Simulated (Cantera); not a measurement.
# Equilibrium for thermal oxidation and active oxidation of silicon: Si + H2O + H2

A closed system holds: 1 mol Si, 0.03 mol H2O, 860 mol H2.

Cantera equilibrium calculation (NASA polynomials, part measured and part estimated; ideal gas, pure solids and liquids). Candidate condensed phases: H2O, Si, SiO2; 18 gas species. Mutual solubility and eutectic melting of coexisting phases are not modelled. The tables hold silica as quartz up to 1696 K and as liquid above; real silica turns to tridymite and cristobalite and melts near 1996 K. Gases not in the tables: Si(OH)4. The numbers say what is thermodynamically allowed, not how fast it happens.

### Question
Map the stable condensed phases over T = 677, 777, 877, 977, 1077, 1177, 1277, 1377, 1477, 1577, 1677, 1777, 1877 °C and P in Pa = 0.10, 0.60, 3.6, 22, 130, 770, 4600, 28000, 170000, 1000000.

### Answer
```
T in °C \ P in Pa
            0.10    0.60     3.6      22     130     770    4600   28000  170000 1000000
   1877        A       A       A       A       A       A       A       A       B       B
   1777        A       A       A       A       A       A       A       B       B       B
   1677        A       A       A       A       A       A       B       B       B       B
   1577        A       A       A       A       A       B       B       B       B       B
   1477        A       A       A       A       A       B       B       B       B       B
   1377        A       A       A       A       B       B       B       B       B       B
   1277        A       A       B       B       B       B       B       B       B       B
   1177        A       B       B       B       B       B       B       B       B       C
   1077        B       B       B       B       B       B       B       B       C       C
    977        B       B       B       B       B       B       B       C       C       C
    877        B       B       B       B       B       C       C       C       C       C
    777        B       B       B       C       C       C       C       C       C       C
    677        B       C       C       C       C       C       C       C       C       C
```
A: gas only; B: Si; C: Si + SiO2.
